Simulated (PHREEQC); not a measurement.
Part of a PHREEQC output (ion-association model, phreeqc.dat) (species under 1e-09 mol/kgw left out):

```
Initial solution 1.

-----------------------------Solution composition------------------------------

	Elements           Molality       Moles

	K                 8.800e-03   8.800e-03
	Si                4.400e-03   4.400e-03

----------------------------Description of solution----------------------------

                                       pH  =   9.987      Charge balance
                                       pe  =   4.000
    Specific Conductance (µS/cm,  93°C)  = 4345
                        Density (g/cm³)  =   0.96390
                               Volume (L)  =   1.03832
                        Activity of water  =   1.000
                 Ionic strength (mol/kgw)  =   8.868e-03
                       Mass of water (kg)  =   1.000e+00
                 Total alkalinity (eq/kg)  =   8.800e-03
                       Temperature (°C)  =  93.00
                  Electrical balance (eq)  =   8.674e-19
 Percent error, 100*(Cat-|An|)/(Cat+|An|)  =   0.00
                               Iterations  =   7
                                  Total H  = 1.110309e+02
                                  Total O  = 5.552864e+01

----------------------------Distribution of species----------------------------

                                               Log       Log       Log    mole V
   Species          Molality    Activity  Molality  Activity     Gamma  cm³/mol

   OH-             4.822e-03   4.299e-03    -2.317    -2.367    -0.050     -5.27
   H2O             5.551e+01   9.997e-01     1.744    -0.000     0.000     18.70
K             8.800e-03
   K+              8.800e-03   7.847e-03    -2.056    -2.105    -0.050     10.11
Si            4.400e-03
   H3SiO4-         3.842e-03   3.430e-03    -2.415    -2.465    -0.049     26.87
   H4SiO4          4.904e-04   4.914e-04    -3.309    -3.309     0.001     49.00
   H2SiO4-2        6.799e-05   4.397e-05    -4.168    -4.357    -0.189     (0)

------------------------------Saturation indices-------------------------------

  Phase               SI** log IAP   log K(366 K,   1 atm)

  Chalcedony       -0.40     -3.31   -2.91  SiO2
  H2(g)           -28.25    -31.36   -3.11  H2
  H2O(g)           -0.12     -0.00    0.12  H2O
  O2(g)            -8.67    -11.79   -3.11  O2
  Quartz           -0.14     -3.31   -3.17  SiO2
  SiO2(a)          -1.05     -3.31   -2.26  SiO2

**For a gas, SI = log10(fugacity). Fugacity = pressure * phi / 1 atm.
  For ideal gases, phi = 1.
```

What share of the Si does its main species hold, and what mean charge does dissolved Si carry?

H3SiO4- holds 87 % of the Si; over all its species the charge per Si is -0.90.

Precipitation was switched off in this run. Constants without temperature data keep their 25 °C values here. Rows of some solids may be left out of the saturation table. The pe isn't typed and stays at its default of 4, so the indices of metals, sulfur and redox gases mean little. The printed conductance leaves out ions that have no diffusion coefficient in the database. Solids whose constants lack an enthalpy keep their 25 °C log K in the table.
